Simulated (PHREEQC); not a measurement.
PHREEQC input (ion-association model, phreeqc.dat):

```
SOLUTION 1
  temp 70
  units mol/kgw
  pH 7 charge
  P 0.0075
  Na 0.12
END
```

Output:

```
Initial solution 1.

-----------------------------Solution composition------------------------------

	Elements           Molality       Moles

	Na                1.200e-01   1.200e-01
	P                 7.500e-03   7.500e-03

----------------------------Description of solution----------------------------

                                       pH  =  11.649      Charge balance
                                       pe  =   4.000
    Specific Conductance (µS/cm,  70°C)  = 46934
                        Density (g/cm³)  =   0.98323
                               Volume (L)  =   1.02232
                        Activity of water  =   0.996
                 Ionic strength (mol/kgw)  =   1.375e-01
                       Mass of water (kg)  =   1.000e+00
                 Total alkalinity (eq/kg)  =   1.125e-01
                       Temperature (°C)  =  70.00
                  Electrical balance (eq)  =   2.500e-14
 Percent error, 100*(Cat-|An|)/(Cat+|An|)  =   0.00
                               Iterations  =  12
                                  Total H  = 1.111146e+02
                                  Total O  = 5.563605e+01

----------------------------Distribution of species----------------------------

                                               Log       Log       Log    mole V
   Species          Molality    Activity  Molality  Activity     Gamma  cm³/mol

   OH-             9.984e-02   7.165e-02    -1.001    -1.145    -0.144     -3.60
   H+              2.812e-12   2.246e-12   -11.551   -11.649    -0.098      0.00
   H2O             5.551e+01   9.961e-01     1.744    -0.002     0.000     18.43
H(0)          4.689e-35
   H2              2.345e-35   2.420e-35   -34.630   -34.616     0.014     28.58
Na            1.200e-01
   Na+             1.198e-01   8.969e-02    -0.921    -1.047    -0.126      0.34
   NaHPO4-         1.566e-04   1.178e-04    -3.805    -3.929    -0.124     48.45
   NaOH            6.226e-13   6.426e-13   -12.206   -12.192     0.014     (0)
O(0)          5.681e-11
   O2              2.840e-11   2.932e-11   -10.547   -10.533     0.014     32.79
P             7.500e-03
   PO4-3           5.164e-03   2.953e-04    -2.287    -3.530    -1.243    -24.91
   HPO4-2          2.179e-03   6.736e-04    -2.662    -3.172    -0.510      5.74
   NaHPO4-         1.566e-04   1.178e-04    -3.805    -3.929    -0.124     48.45
   H2PO4-          2.603e-08   1.958e-08    -7.585    -7.708    -0.124     32.52
   H3PO4           9.997e-18   1.032e-17   -17.000   -16.986     0.014     48.89

------------------------------Saturation indices-------------------------------

  Phase               SI** log IAP   log K(343 K,   1 atm)

  H2(g)           -31.48    -34.62   -3.14  H2
  H2O(g)           -0.52     -0.00    0.51  H2O
  O2(g)            -7.44    -10.53   -3.09  O2

**For a gas, SI = log10(fugacity). Fugacity = pressure * phi / 1 atm.
  For ideal gases, phi = 1.
```

This is a speciation only: nothing precipitates in the calculation. At this temperature some constants are extrapolated from 25 °C, and those without enthalpy data are left unchanged. Rows of some solids may be left out of the saturation table. The pe isn't typed and stays at its default of 4, so the indices of metals, sulfur and redox gases mean little. Solids whose constants lack an enthalpy keep their 25 °C log K in the table.
